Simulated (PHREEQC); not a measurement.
PHREEQC input (ion-association model, phreeqc.dat):

```
SOLUTION 1
  temp 25
  units mmol/kgw
  pH 7 charge
END
USE solution 1
INCREMENTAL_REACTIONS true
KINETICS 1
  Quartz
    -formula SiO2
    -m0 0.048
    -parms 4.4 1
  -steps 2000 1170 1850 2940 4640 7400 11700 18500 29400 46400 74000 117000 185000 294000 464000 740000
  -cvode true
EQUILIBRIUM_PHASES 1
  O2(g) -0.68 10
SELECTED_OUTPUT 1
  -reset false
  -pH true
  -pe true
  -ionic_strength true
  -water true
  -kinetic_reactants Quartz
  -totals Si
  -molalities H+ H4SiO4 OH- O2 H3SiO4- H2SiO4-2
  -saturation_indices Quartz SiO2(a)
PRINT
  -reset false
END
```

Selected output (columns that matter, 16 of 16 rows; time (s) added in front):

```
time (s)	pH	mu	Si	m_H+	m_H4SiO4	si_Quartz	si_SiO2(a)	dk_Quartz
2000	6.9974	1.0064e-07	8.5834e-12	1.0064e-07	8.5708e-12	-7.0866	-8.3552	-8.5834e-12
3170	6.9974	1.0064e-07	1.3605e-11	1.0064e-07	1.3585e-11	-6.8865	-8.1552	-5.0213e-12
5020	6.9974	1.0064e-07	2.1544e-11	1.0064e-07	2.1513e-11	-6.6869	-7.9555	-7.9396e-12
7960	6.9974	1.0064e-07	3.4162e-11	1.0064e-07	3.4112e-11	-6.4867	-7.7553	-1.2618e-11
12600	6.9974	1.0064e-07	5.4075e-11	1.0064e-07	5.3996e-11	-6.2872	-7.5558	-1.9913e-11
20000	6.9974	1.0064e-07	8.5834e-11	1.0064e-07	8.5708e-11	-6.0866	-7.3552	-3.1759e-11
31700	6.9974	1.0064e-07	1.3605e-10	1.0064e-07	1.3585e-10	-5.8865	-7.1552	-5.0213e-11
50200	6.9974	1.0064e-07	2.1544e-10	1.0064e-07	2.1513e-10	-5.6869	-6.9555	-7.9396e-11
79600	6.9974	1.0064e-07	3.4162e-10	1.0064e-07	3.4112e-10	-5.4867	-6.7553	-1.2618e-10
126000	6.9974	1.0064e-07	5.4075e-10	1.0064e-07	5.3996e-10	-5.2872	-6.5558	-1.9913e-10
200000	6.9974	1.0064e-07	8.5834e-10	1.0064e-07	8.5708e-10	-5.0866	-6.3552	-3.1758e-10
317000	6.9974	1.0064e-07	1.3605e-09	1.0064e-07	1.3585e-09	-4.8865	-6.1552	-5.0212e-10
502000	6.9974	1.0064e-07	2.1544e-09	1.0064e-07	2.1513e-09	-4.6869	-5.9555	-7.9395e-10
796000	6.9974	1.0065e-07	3.4161e-09	1.0065e-07	3.4111e-09	-4.4867	-5.7553	-1.2617e-09
1.26e+06	6.9974	1.0065e-07	5.4074e-09	1.0065e-07	5.3994e-09	-4.2872	-5.5559	-1.9912e-09
2e+06	6.9973	1.0065e-07	8.5829e-09	1.0065e-07	8.5704e-09	-4.0866	-5.3552	-3.1756e-09
```
